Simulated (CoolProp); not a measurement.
Model: reference Helmholtz-energy equation of state, Akasaka 2012, in CoolProp.

**Question.** For CF3OCH3 (HFE-143m), give the phase and the Z, fugacity coefficient at 144.55 °C and 810 kPa; 144.55 °C and 1420 kPa.

**Answer.** 
- 144.55 °C and 810 kPa: gas; Z 0.941, fugacity coefficient 0.943
- 144.55 °C and 1420 kPa: gas; Z 0.894, fugacity coefficient 0.902
